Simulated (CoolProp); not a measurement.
A single-stage vapour-compression cycle with the fluid: evaporating at 266.15 K (dew point), condensing at 326.15 K (bubble point), superheat 0 K, subcooling 5 K, compressor efficiency 0.65, no pressure losses. The same conditions are run with several fluids, on thermodynamics alone (safety and materials aside).

The numbers come from the reference Helmholtz-energy equation of state of each fluid (R365MFC: Lemmon 2016; propane: Lemmon 2009; fluoroethane (R161): Wu 2012; R1234yf: Lemmon 2022; R152A: Outcalt 1996; R236EA: Rui 2013) in CoolProp.

Problem. Rank R365MFC, propane, fluoroethane (R161), R1234yf, R152A, R236EA by cooling COP, highest first.

Solution. R152A (2.27), R365MFC (2.25), fluoroethane (R161) (2.21), R236EA (2.14), propane (2.09), R1234yf (1.96)

```
fluid                pressure ratio  discharge temperature (K)  refrigerating effect (kJ/kg)  volumetric capacity (kJ/m³)
-------------------  --------------  -------------------------  ----------------------------  ---------------------------
R365MFC                        12.2                      330.4                           134                          116
propane                        4.80                      349.7                           237                         1980
fluoroethane (R161)            5.39                      372.9                           264                         2150
R1234yf                        5.65                      335.9                          92.0                         1280
R152A                          6.22                      368.4                           216                         1410
R236EA                         8.65                      330.8                           103                          417
```
